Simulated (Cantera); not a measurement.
What does this Cantera script print?

```python
import numpy as np
import cantera as ct

gas = ct.Solution("gri30.yaml")
gas.TPX = 1100, 100000, {'CH4': 0.026, 'O2': 0.0065, 'N2': 1}
reactor = ct.IdealGasConstPressureReactor(gas, energy="off", clone=False)
net = ct.ReactorNet([reactor])
net.rtol, net.atol = 1e-08, 1e-18
show = ['CH4', 'O2', 'CH2O', 'H2O2', 'CH2CO']
times = np.geomspace(0.0005, 100, 14)

steps = ct.SolutionArray(gas, extra=["t"])
rows = []
print(f"{'t/s':>10s}{'T/K':>9s}{'P/Pa':>11s}" + "".join(f"{s:>11s}" for s in show))
for t in times:
    while net.time < t:
        t_next = net.step()
        steps.append(gas.state, t=t_next)
    rows.append([np.interp(t, steps.t, y) for y in (steps.T, steps.P, *steps(*show).X.T)])
    print(f"{t:10.3e}{rows[-1][0]:9.1f}{rows[-1][1]:11.4g}" + "".join(f"{x:11.3e}" for x in rows[-1][2:]))
rate = np.gradient(steps.T, steps.t)
print("integrator steps:", len(steps.t))
if steps.T.max() > steps.T[0] + 200:
    print(f"time of steepest temperature rise: {steps.t[rate.argmax()]:.4e} s")
gas.TPX = 1100, 100000, {'CH4': 0.026, 'O2': 0.0065, 'N2': 1}
gas.equilibrate("TP")
print(f"equilibrium (TP): T = {gas.T:.1f} K  " + "  ".join(f"{s} {gas[s].X[0]:.3e}" for s in show))
```

It prints:

```
       t/s      T/K       P/Pa        CH4         O2       CH2O       H2O2      CH2CO
 5.000e-04   1100.0      1e+05  2.518e-02  6.295e-03  2.286e-12  5.926e-12  6.658e-26
 1.279e-03   1100.0      1e+05  2.518e-02  6.295e-03  1.549e-11  3.113e-11  8.339e-24
 3.270e-03   1100.0      1e+05  2.518e-02  6.295e-03  1.119e-10  1.268e-10  1.179e-21
 8.362e-03   1100.0      1e+05  2.518e-02  6.295e-03  9.271e-10  3.538e-10  2.317e-19
 2.138e-02   1100.0      1e+05  2.518e-02  6.295e-03  8.761e-09  6.237e-10  6.256e-17
 5.468e-02   1100.0      1e+05  2.518e-02  6.295e-03  6.952e-08  5.705e-10  1.132e-14
 1.398e-01   1100.0      1e+05  2.518e-02  6.295e-03  3.131e-07  5.155e-10  4.240e-13
 3.576e-01   1100.0      1e+05  2.518e-02  6.294e-03  9.686e-07  5.718e-10  5.463e-12
 9.144e-01   1100.0      1e+05  2.517e-02  6.292e-03  2.658e-06  7.226e-10  5.849e-11
 2.338e+00   1100.0      1e+05  2.516e-02  6.284e-03  6.942e-06  1.120e-09  7.988e-10
 5.980e+00   1100.0      1e+05  2.511e-02  6.255e-03  1.640e-05  2.082e-09  1.823e-08
 1.529e+01   1100.0      1e+05  2.487e-02  6.118e-03  2.796e-05  3.574e-09  6.474e-07
 3.910e+01   1100.0      1e+05  2.373e-02  5.368e-03  3.650e-05  6.019e-09  1.988e-05
 1.000e+02   1100.0      1e+05  1.864e-02  7.106e-04  8.198e-06  1.089e-09  3.448e-05
integrator steps: 974
equilibrium (TP): T = 1100.0 K  CH4 9.992e-03  O2 1.628e-29  CH2O 1.783e-10  H2O2 3.112e-30  CH2CO 1.058e-09
```

Cantera simulation using GRI-Mech 3.0 (53 species, 325 reactions); the numbers are that mechanism's predictions, not measurements. GRI-Mech 3.0 stops at C3 and has no aromatics, soot or wall deposition, so with more carbon than oxygen in the feed, carbon stays in small species such as C2H2 where larger ones or solid carbon would form.
